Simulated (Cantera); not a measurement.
Cantera run, input and output.

```python
import numpy as np
import cantera as ct

gas = ct.Solution("gri30.yaml")


def delay(T, t_max=10):
    gas.TPX = T, 100000, {'C2H4': 1, 'O2': 1.67, 'N2': 6.27}
    reactor = ct.IdealGasReactor(gas, clone=False)
    net = ct.ReactorNet([reactor])
    net.rtol, net.atol = 1e-8, 1e-16
    while net.time < t_max:
        t_old, T_old = net.time, reactor.T
        net.step()
        if reactor.T > T + 400:  # ignition: a rise of 400 K
            return t_old + (T + 400 - T_old) / (reactor.T - T_old) * (net.time - t_old)
    return np.nan


taus = []
for T in [1275, 1325, 1375, 1425, 1475, 1525, 1575, 1625]:
    taus.append(delay(T))
    print(f"T0 = {T:6g} K   tau = {taus[-1]:.4e} s")
```

Result:

```
T0 =   1275 K   tau = 1.3466e-04 s
T0 =   1325 K   tau = 7.7706e-05 s
T0 =   1375 K   tau = 5.2177e-05 s
T0 =   1425 K   tau = 3.8108e-05 s
T0 =   1475 K   tau = 2.9344e-05 s
T0 =   1525 K   tau = 2.3436e-05 s
T0 =   1575 K   tau = 1.9228e-05 s
T0 =   1625 K   tau = 1.6104e-05 s
```

Detailed kinetics in Cantera: GRI-Mech 3.0 (53 species, 325 reactions). GRI-Mech 3.0 was tuned for natural gas; its chemistry of ethylene as a main component is partial and can be far from experiment. Where the delays flatten at high temperature, the 400 K rule measures the pace of heat release, not the induction time.
